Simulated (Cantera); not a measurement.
A closed system holds: 1 mol CCl₄, 0.014 mol CH₄, at 627 °C and 750 Torr.

Method: chemical equilibrium by Gibbs-energy minimisation in Cantera with the NASA 1993 tables (ideal gas, pure condensed phases). Candidate condensed phases: C, C₆H₆, C₇H₈, C₈H₁₈; 91 gas species. Gases not in the tables: chlorinated aromatics. Kinetics and transport are ignored.

Base state: Cl₂ 0.951, HCl 0.0282, CCl₄ 0.0206, Cl 7.21e-5 (mole fractions); condensed: C(graphite).

### Question
What changes in the equilibrium state with this change: CCl₄ replaced by CHF₃?

### Answer
```json
[
 {"species": "HF", "before": "0", "after": "0.685"},
 {"species": "CF₄", "before": "0", "after": "0.315"},
 {"species": "H₂F₂", "before": "0", "after": "2.73e-5"},
 {"species": "Cl₂", "before": "0.951", "after": "0"},
 {"species": "HCl", "before": "0.0282", "after": "0"},
 {"species": "CCl₄", "before": "0.0206", "after": "0"},
 {"species": "Cl", "before": "7.21e-5", "after": "0"},
 {"species": "C(graphite), mol", "before": "0.973", "after": "0.528"}
]
```
Gases not in the tables: C₂F₆ and larger saturated fluorocarbons.

### Question
What changes in the equilibrium state with this change: CH₄ from 0.014 to 0.2 mol?

### Answer
| species | before | after |
|---|---|---|
| Cl₂ | 0.951 | 0.654 |
| HCl | 0.0282 | 0.337 |
| CCl₄ | 0.0206 | 0.00971 |
| Cl | 7.21e-5 | 5.98e-5 |
| C(graphite), mol | 0.973 | 1.18 |
